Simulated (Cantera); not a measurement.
Predominance diagram of Fe at 627 °C against the partial pressures of O₂ and SO₂ (log10, bar). Source: NASA polynomial tables (part measured, part estimated), evaluated in Cantera. Candidates: Fe(α), FeO(s), FeS(s), FeSO₄(s), FeS₂(s), Fe₂O₃(s), Fe₂(SO₄)₃(s), Fe₃O₄(s). Only these pure phases compete in this equilibrium. FeO, FeS: taken at fixed stoichiometry.

Question: Which phase is stable at these pairs, and which metal-bearing vapour leads over it? (-22, -10.1); (-12.5, -6.4); (-3.1, -4.6); (-1.7, -0.9); (-16.6, -21.3); (-7.1, -0.9); (-13.9, -13.9)

Answer: 
```csv
log p(O₂),log p(SO₂),phase,chief vapour,log p (bar)
-22,-10.1,FeO(s),Fe,-17.6
-12.5,-6.4,Fe₂O₃(s),FeO,-22.9
-3.1,-4.6,Fe₂O₃(s),FeO,-25.2
-1.7,-0.9,Fe₂(SO₄)₃(s),FeO,-26.5
-16.6,-21.3,Fe₃O₄(s),Fe,-21.0
-7.1,-0.9,Fe₂O₃(s),FeO,-24.2
-13.9,-13.9,Fe₃O₄(s),FeO,-22.6
```
